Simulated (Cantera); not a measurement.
An adiabatic, constant-pressure homogeneous reactor starts with C2H4 : O2 : N2 = 1 : 1.36 : 16.4 (molar parts), equivalence ratio 2.2, at 1350 K and 1.01 bar.

Computed with Cantera and GRI-Mech 3.0 (53 species, 325 reactions). GRI-Mech 3.0 was tuned for natural gas; its chemistry of ethylene as a main component is partial and can be far from experiment.

x: mole fraction; the columns are a selection and need not sum to one.

```
t (s)     T (K)   x C2H4     x O2    x C2H     x NO2     x HO2
--------  -----  -------  -------  -------  --------  --------
7.00e-6    1350   0.0533   0.0725   <1e-12    <1e-12  4.57e-10
1.82e-5    1350   0.0533   0.0725   <1e-12    <1e-12   6.60e-9
4.74e-5    1350   0.0533   0.0725   <1e-12    <1e-12   8.58e-7
0.000123   1699   0.0120   0.0266  3.65e-6  8.31e-10   8.76e-5
0.000321   1974      [?]      [?]      [?]  1.29e-11       [?]
0.000837   1981  7.35e-6  3.00e-6  1.02e-6  8.00e-12  3.65e-10
0.00218    1982  6.78e-6  2.49e-8  8.26e-7  7.43e-12  1.28e-11
0.00567    1981  6.09e-6  1.66e-8  6.76e-7  7.94e-12  1.02e-11
0.0148     1977  4.30e-6  1.33e-8  4.46e-7  9.66e-12  7.54e-12
0.0384     1972  1.95e-6  9.85e-9  1.89e-7  1.13e-11  4.97e-12
0.100      1967      [?]      [?]      [?]  1.38e-11  3.47e-12
```

Question: Some entries are withheld; supply them.

Answer: 
- 0.000321, x C2H4: 1.71e-5
- 0.000321, x O2: 0.000122
- 0.000321, x C2H: 2.72e-6
- 0.000321, x HO2: 1.97e-8
- 0.100, x C2H4: 2.96e-7
- 0.100, x O2: 7.49e-9
- 0.100, x C2H: 2.99e-8
